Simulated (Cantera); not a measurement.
What does this Cantera script print?

```python
import numpy as np
import cantera as ct

gas_names = """
    CO O3
""".split()
cond_names = """
    Na(cr) Na(L) Na2CO3(I) Na2CO3(II) Na2CO3(L)
""".split()


# ... load() reads the species with a 1 bar reference pressure and builds the phases ...
species = {s.name: s for s in load("nasa_gas.yaml", gas_names) + load("nasa_condensed.yaml", cond_names)}
# Each term lists the table entries of one substance; the one whose range holds T is used.
reactions = {
    '6 Na + 3 CO(g) + 2 O3(g) = 3 Na2CO3':
        [(-6, ['Na(cr)', 'Na(L)']), (-3, ['CO']), (-2, ['O3']), (3, ['Na2CO3(I)', 'Na2CO3(II)', 'Na2CO3(L)'])],
}


def pick(names, T):
    return next(species[n] for n in names if species[n].thermo.min_temp <= T <= species[n].thermo.max_temp)


results = []
for label, terms in reactions.items():
    print(label)
    print("     T/K   dH/kJ  dS/(J/K)   dG/kJ   log10 K")
    for T in [300, 725, 750, 775, 800, 825, 850, 875, 900, 925]:
        used = [(nu, pick(names, T)) for nu, names in terms]
        dH = sum(nu * s.thermo.h(T) for nu, s in used) / 1e6
        dS = sum(nu * s.thermo.s(T) for nu, s in used) / 1e3
        dG = dH - T * dS / 1e3
        logK = -dG * 1e6 / (ct.gas_constant * T * np.log(10))
        results.append((label, T, dH, dS, dG, logK, [s.name for _, s in used]))
        print(f"{T:8g} {dH:8.1f} {dS:8.1f} {dG:8.1f} {logK:8.2f}")
```

Output:

```
6 Na + 3 CO(g) + 2 O3(g) = 3 Na2CO3
     T/K   dH/kJ  dS/(J/K)   dG/kJ   log10 K
     300  -3344.4   -962.4  -3055.6   532.03
     725  -3325.7   -948.2  -2638.3   190.08
     750  -3324.2   -946.2  -2614.6   182.09
     775  -3322.5   -943.9  -2591.0   174.63
     800  -3320.5   -941.4  -2567.4   167.63
     825  -3318.3   -938.7  -2543.9   161.06
     850  -3315.9   -935.8  -2520.5   154.89
     875  -3313.3   -932.8  -2497.1   149.07
     900  -3310.4   -929.6  -2473.8   143.57
     925  -3307.4   -926.2  -2450.6   138.38
```

Cantera with NASA thermochemical tables; ideal gases at 1 bar, condensed phases pure. Condensed species are held in their standard states even where they would react or evaporate.
